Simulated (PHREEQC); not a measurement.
Predominance of As at 25 °C: total As 4e-06 mol/kgw, in an inert sodium salt; pH is set by adding NaOH or an inert acid, and the ionic strength runs from 0.010 to 0.15 mol/kgw over the map. No CO2 enters from the air. The second axis is pe, inside the stability field of water, with full redox equilibrium. Solids allowed: Arsenolite, As_native. Others were left out.  Each point names the form that holds most of the As.

All values are PHREEQC results (ion-association model, wateq4f.dat), not measurements.

Which form predominates at each of these points? (1) pH 1, pe 16 (Eh 0.95 V); (2) pH 10, pe -2 (Eh -0.12 V); (3) pH 13, pe -6 (Eh -0.35 V); (4) pH 10, pe 0 (Eh 0.00 V); (5) pH 5, pe 9 (Eh 0.53 V); (6) pH 13, pe 6 (Eh 0.35 V).

(1) H3AsO4 (aq); (2) HAsO4-2; (3) AsO4-3; (4) HAsO4-2; (5) H2AsO4-; (6) AsO4-3.

Phases and species missing from the database can't appear, and slow reactions may keep a real system off this map.
